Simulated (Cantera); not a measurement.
Standard-state values (1 bar) from the NASA 1993 polynomials, evaluated with Cantera. Values are per mole of reaction as written; species without (g) are pure solids or liquids, kept so even where they would boil at 1 bar.

6 NaOH(g) + 8 N(g) = 3 Na₂O + 3 N₂O(g) + 2 NH₃(g)

```
T (K)  ΔH° (kJ)  ΔS° (J/K)  ΔG° (kJ)  log10 K
-----  --------  ---------  --------  -------
1848        [?]        [?]       [?]      [?]
1898    -3410.2    -1126.7   -1271.7    35.00
1948    -3404.1    -1123.6   -1215.4    32.59
1998    -3397.9    -1120.4   -1159.3    30.31
2048    -3391.8    -1117.4   -1103.4    28.14
2098    -3385.5    -1114.4   -1047.6    26.08
2148    -3379.3    -1111.4    -991.9    24.12
2198    -3373.0    -1108.5    -936.4    22.25
2248        [?]        [?]       [?]      [?]
```

**Question.** Fill in the missing entries.

**Answer.** 
- 1848, ΔH° (kJ): -3416.3
- 1848, ΔS° (J/K): -1130.0
- 1848, ΔG° (kJ): -1328.1
- 1848, log10 K: 37.54
- 2248, ΔH° (kJ): -3366.7
- 2248, ΔS° (J/K): -1105.7
- 2248, ΔG° (kJ): -881.1
- 2248, log10 K: 20.47
